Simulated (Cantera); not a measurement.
Cantera with NASA thermochemical tables; ideal gases at 1 bar, condensed phases pure. Values are per mole of reaction as written; species without (g) are pure solids or liquids, kept so even where they would boil at 1 bar.

Task: Between 300 and 2098 K, where is each reaction favourable under standard conditions?
- 2 NF3(g) + SrO = Sr + N2O(g) + 3 F2(g)

Result: 
- 2 NF3(g) + SrO = Sr + N2O(g) + 3 F2(g): ΔG° is 845 kJ at 300 K and 308 kJ at 2098 K; it stays positive (K < 1). ΔH° is 918 kJ and ΔS° 291 J/K at 2098 K.
